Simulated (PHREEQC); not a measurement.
Part of a PHREEQC output (ion-association model, wateq4f.dat) (species under 1e-09 mol/kgw left out):

```
Initial solution 1.

-----------------------------Solution composition------------------------------

	Elements           Molality       Moles

	F                 6.520e-01   6.520e-01
	N(-3)             3.000e-01   3.000e-01
	Si                5.500e-02   5.500e-02

----------------------------Description of solution----------------------------

                                       pH  =   3.316      Charge balance
                                       pe  =   4.000
                        Activity of water  =   0.989
                 Ionic strength (mol/kgw)  =   3.556e-01
                       Mass of water (kg)  =   1.000e+00
                 Total alkalinity (eq/kg)  =  -3.520e-01
                       Temperature (°C)  =  25.00
                  Electrical balance (eq)  =  -3.345e-15
 Percent error, 100*(Cat-|An|)/(Cat+|An|)  =  -0.00
                               Iterations  =  10
                                  Total H  = 1.123444e+02
                                  Total O  = 5.550622e+01

----------------------------Distribution of species----------------------------

                                               Log       Log       Log    mole V
   Species          Molality    Activity  Molality  Activity     Gamma  cm³/mol

   H+              6.217e-04   4.825e-04    -3.206    -3.316    -0.110      0.00
   H2O             5.551e+01   9.894e-01     1.744    -0.005     0.000     18.07
F             6.520e-01
   F-              1.496e-01   9.874e-02    -0.825    -1.005    -0.180     (0)
   HF              6.584e-02   7.146e-02    -1.182    -1.146     0.036     (0)
   SiF6-2          5.500e-02   1.336e-02    -1.260    -1.874    -0.615     (0)
   HF2-            4.102e-02   2.707e-02    -1.387    -1.567    -0.180     (0)
   H2F2            1.226e-02   1.331e-02    -1.911    -1.876     0.036     (0)
N(-3)         3.000e-01
   NH4+            3.000e-01   2.193e-01    -0.523    -0.659    -0.136     (0)
   NH3             2.590e-07   2.590e-07    -6.587    -6.587     0.000     (0)
Si            5.500e-02
   SiF6-2          5.500e-02   1.336e-02    -1.260    -1.874    -0.615     (0)

------------------------------Saturation indices-------------------------------

  Phase               SI** log IAP   log K(298 K,   1 atm)

  Chalcedony       -9.21    -12.76   -3.55  SiO2
  Cristobalite     -9.18    -12.76   -3.59  SiO2
  H2(g)           -14.63    -17.78   -3.15  H2
  H2O(g)           -1.51     -0.00    1.51  H2O
  NH3(g)           -8.36     -6.59    1.77  NH3
  O2(g)           -53.93    -56.82   -2.89  O2
  Quartz           -8.78    -12.76   -3.98  SiO2
  Silicagel        -9.75    -12.76   -3.02  SiO2
  SiO2(a)         -10.05    -12.76   -2.71  SiO2

**For a gas, SI = log10(fugacity). Fugacity = pressure * phi / 1 atm.
  For ideal gases, phi = 1.
```

### Question
What share of the F does its main species hold, and what mean charge does dissolved F carry?

### Answer
SiF6-2 holds 51 % of the F; over all its species the charge per F is -0.46.

No solid was allowed to form. Complexes and solids missing from the database can't appear. SiF6-2 is the database's only silicon fluoride. Rows of some solids may be left out of the saturation table. The pe isn't typed and stays at its default of 4, so the indices of metals, sulfur and redox gases mean little.
